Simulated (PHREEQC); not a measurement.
Predominance of Mn at 25 °C: total Mn 3e-05 mol/kgw, in an inert sodium salt; pH is set by adding NaOH or an inert acid, and the ionic strength runs from 0.0011 to 0.14 mol/kgw over the map. No CO2 enters from the air. The second axis is pe, inside the stability field of water, with full redox equilibrium. The run lets Pyrochroite, Pyrolusite, Manganite, Hausmannite, Bixbyite precipitate or redissolve, and no other solid.  Each point names the form that holds most of the Mn.

Computed with PHREEQC (ion-association model, wateq4f.dat).

### Question
At pe = -8.5, how does the predominant form change with pH (grid from 9 to 13, step 1)?

### Answer
Mn+2 at pH 9 to 10; Pyrochroite (solid) at pH 11 to 13.

### Question
At pe = 15.5, how does the predominant form change with pH (grid from 1 to 4, step 1)?

### Answer
Mn+2 at pH 1 to 3; Pyrolusite (solid) at pH 4.

Phases and species missing from the database can't appear, and slow reactions may keep a real system off this map.
